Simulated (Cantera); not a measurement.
Source: NASA polynomial tables (part measured, part estimated), evaluated in Cantera. Values are per mole of reaction as written; species without (g) are pure solids or liquids, kept so even where they would boil at 1 bar. TiN: taken at fixed stoichiometry.

3 Ti + 3 NO₂(g) ⇌ 3 TiN + 2 O₃(g), with ΔH° = -831.9 kJ and ΔS° = -243.9 J/K at 300 K.

### Question
How far is the shortcut ΔG° ≈ ΔH°(300 K) − T·ΔS°(300 K) from the full temperature-dependent value at 2500, 2525, 2550, 2575, 2600, 2625, 2650 K?

### Answer
```
T (K)  shortcut (kJ)  full (kJ)  difference (kJ)  difference in log10 K  condensed phases
-----  -------------  ---------  ---------------  ---------------------  ----------------
2500          -222.1     -247.6             25.5                  -0.53     Ti(l), TiN(s)
2525          -216.0     -241.6             25.6                  -0.53     Ti(l), TiN(s)
2550          -209.9     -235.6             25.7                  -0.53     Ti(l), TiN(s)
2575          -203.8     -229.6             25.8                  -0.52     Ti(l), TiN(s)
2600          -197.7     -223.6             25.9                  -0.52     Ti(l), TiN(s)
2625          -191.6     -217.7             26.0                  -0.52     Ti(l), TiN(s)
2650          -185.5     -211.7             26.2                  -0.52     Ti(l), TiN(s)
```
The shortcut ignores heat capacities and the phase changes listed.
